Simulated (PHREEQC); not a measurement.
Part of a PHREEQC output (ion-association model, phreeqc.dat) (species under 1e-09 mol/kgw left out):

```
Initial solution 1.

-----------------------------Solution composition------------------------------

	Elements           Molality       Moles

	Cl                1.700e-01   1.700e-01
	Cu(2)             8.500e-02   8.500e-02
	N(5)              1.100e-02   1.100e-02
	Na                6.800e-04   6.800e-04
	S(6)              3.400e-04   3.400e-04

----------------------------Description of solution----------------------------

                                       pH  =   2.063      Charge balance
                                       pe  =   4.000
    Specific Conductance (µS/cm,  25°C)  = 17915
                        Density (g/cm³)  =   1.00778
                               Volume (L)  =   1.00436
                        Activity of water  =   0.995
                 Ionic strength (mol/kgw)  =   2.455e-01
                       Mass of water (kg)  =   1.000e+00
                 Total alkalinity (eq/kg)  =  -1.100e-02
                       Temperature (°C)  =  25.00
                  Electrical balance (eq)  =   5.905e-16
 Percent error, 100*(Cat-|An|)/(Cat+|An|)  =   0.00
                               Iterations  =   8
                                  Total H  = 1.110234e+02
                                  Total O  = 5.554058e+01

----------------------------Distribution of species----------------------------

                                               Log       Log       Log    mole V
   Species          Molality    Activity  Molality  Activity     Gamma  cm³/mol

   H+              1.096e-02   8.654e-03    -1.960    -2.063    -0.103      0.00
   H2O             5.551e+01   9.955e-01     1.744    -0.002     0.000     18.07
Cl            1.700e-01
   Cl-             1.594e-01   1.116e-01    -0.798    -0.952    -0.155     18.50
   CuCl+           9.825e-03   6.907e-03    -2.008    -2.161    -0.153      1.22
   CuCl2           3.913e-04   4.141e-04    -3.407    -3.383     0.025     31.02
   CuCl3-          2.333e-07   1.640e-07    -6.632    -6.785    -0.153     (0)
Cu(2)         8.500e-02
   Cu+2            7.462e-02   2.299e-02    -1.127    -1.639    -0.511    -25.69
   CuCl+           9.825e-03   6.907e-03    -2.008    -2.161    -0.153      1.22
   CuCl2           3.913e-04   4.141e-04    -3.407    -3.383     0.025     31.02
   CuSO4           1.627e-04   1.722e-04    -3.789    -3.764     0.025     13.09
   CuCl3-          2.333e-07   1.640e-07    -6.632    -6.785    -0.153     (0)
   CuOH+           3.761e-08   2.644e-08    -7.425    -7.578    -0.153     (0)
   Cu2(OH)2+2      1.026e-09   3.059e-10    -8.989    -9.514    -0.526     (0)
N(5)          1.100e-02
   NO3-            1.100e-02   7.441e-03    -1.959    -2.128    -0.170     29.95
Na            6.800e-04
   Na+             6.799e-04   5.020e-04    -3.168    -3.299    -0.132     -0.87
   NaSO4-          1.258e-07   9.230e-08    -6.900    -7.035    -0.134     18.02
S(6)          3.400e-04
   CuSO4           1.627e-04   1.722e-04    -3.789    -3.764     0.025     13.09
   SO4-2           1.354e-04   3.669e-05    -3.868    -4.436    -0.567     16.26
   HSO4-           4.177e-05   3.087e-05    -4.379    -4.511    -0.131     40.69
   NaSO4-          1.258e-07   9.230e-08    -6.900    -7.035    -0.134     18.02

------------------------------Saturation indices-------------------------------

  Phase               SI** log IAP   log K(298 K,   1 atm)

  H2(g)           -12.17    -15.28   -3.10  H2
  H2O(g)           -1.50     -0.00    1.50  H2O
  Halite           -5.82     -4.25    1.57  NaCl
  O2(g)           -58.94    -61.83   -2.89  O2

**For a gas, SI = log10(fugacity). Fugacity = pressure * phi / 1 atm.
  For ideal gases, phi = 1.
```

Problem. What share of the S does its main species hold, and what mean charge does dissolved S carry?

Solution. CuSO4 holds 48 % of the S; over all its species the charge per S is -0.92.

No solid was allowed to form. Rows of some solids may be left out of the saturation table. The pe isn't typed and stays at its default of 4, so the indices of metals, sulfur and redox gases mean little. The printed conductance leaves out ions that have no diffusion coefficient in the database.
